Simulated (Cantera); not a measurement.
Standard-state values (1 bar) from the NASA 1993 polynomials, evaluated with Cantera. Values are per mole of reaction as written; species without (g) are pure solids or liquids, kept so even where they would boil at 1 bar.

2 Li + 2 LiOH → 2 Li₂O + H₂(g), with ΔH° = -227.5 kJ and ΔS° = 62.4 J/K at 300 K.

Question: How far is the shortcut ΔG° ≈ ΔH°(300 K) − T·ΔS°(300 K) from the full temperature-dependent value at 875, 975, 1075, 1175, 1275, 1375, 1475, 1575, 1675, 1775, 1875 K?

Answer: 
```tsv
T (K)	shortcut (kJ)	full (kJ)	difference (kJ)	difference in log10 K	condensed phases
875	-282.1	-263.3	-18.8	1.12	Li(l), LiOH(l), Li₂O(s)
975	-288.3	-260.2	-28.1	1.51	Li(l), LiOH(l), Li₂O(s)
1075	-294.6	-256.0	-38.6	1.87	Li(l), LiOH(l), Li₂O(s)
1175	-300.8	-252.4	-48.4	2.15	Li(l), LiOH(l), Li₂O(s)
1275	-307.0	-248.6	-58.4	2.39	Li(l), LiOH(l), Li₂O(s)
1375	-313.3	-244.7	-68.5	2.60	Li(l), LiOH(l), Li₂O(s)
1475	-319.5	-240.8	-78.7	2.79	Li(l), LiOH(l), Li₂O(s)
1575	-325.8	-236.7	-89.0	2.95	Li(l), LiOH(l), Li₂O(s)
1675	-332.0	-232.7	-99.3	3.10	Li(l), LiOH(l), Li₂O(s)
1775	-338.2	-228.6	-109.7	3.23	Li(l), LiOH(l), Li₂O(s)
1875	-344.5	-226.5	-118.0	3.29	Li(l), LiOH(l), Li₂O(l)
```
The shortcut ignores heat capacities and the phase changes listed.
